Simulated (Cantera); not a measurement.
Mixture: C2H4 : O2 : N2 = 1 : 2.31 : 24 (molar parts), equivalence ratio 1.3, at 740000 Pa, adiabatic and at constant pressure. Ignition delay is the time to a rise of 400 K.

Model: GRI-Mech 3.0 (53 species, 325 reactions), integrated in Cantera. GRI-Mech 3.0 was tuned for natural gas; its chemistry of ethylene as a main component is partial and can be far from experiment.

Predict: delay at 1175 K; delay at 1250 K; delay at 1325 K; delay at 1400 K; delay at 1475 K; delay at 1550 K; delay at 1625 K; apparent activation energy between 1475 and 1625 K.


* **delay at 1175 K**: 2.52 ms
* **delay at 1250 K**: 0.362 ms
* **delay at 1325 K**: 67.7 µs
* **delay at 1400 K**: 23.9 µs
* **delay at 1475 K**: 13.4 µs
* **delay at 1550 K**: 9.00 µs
* **delay at 1625 K**: 6.57 µs
* **apparent activation energy between 1475 and 1625 K**: 95 kJ/mol
